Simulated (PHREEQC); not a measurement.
2.5 mol of Quartz (SiO2) reacts with 1 kg of water at 25 °C by the database's rate law, with 1.3 m² per mol, salt factor 1. O2 is buffered at 0.21 atm. No CO2 enters from the air. No other solid was allowed to form.

All values are PHREEQC results (ion-association model, phreeqc.dat), not measurements.

### Question
Predict SI of Quartz at time (s) = 1.25e7, 1.25e8, 1.38e8, 1.50e8.

### Answer
```json
[
 {"time (s)": "1.25e7", "SI of Quartz": "-2.11"},
 {"time (s)": "1.25e8", "SI of Quartz": "-1.12"},
 {"time (s)": "1.38e8", "SI of Quartz": "-1.08"},
 {"time (s)": "1.50e8", "SI of Quartz": "-1.04"}
]
```

Species that the database lacks are ignored.
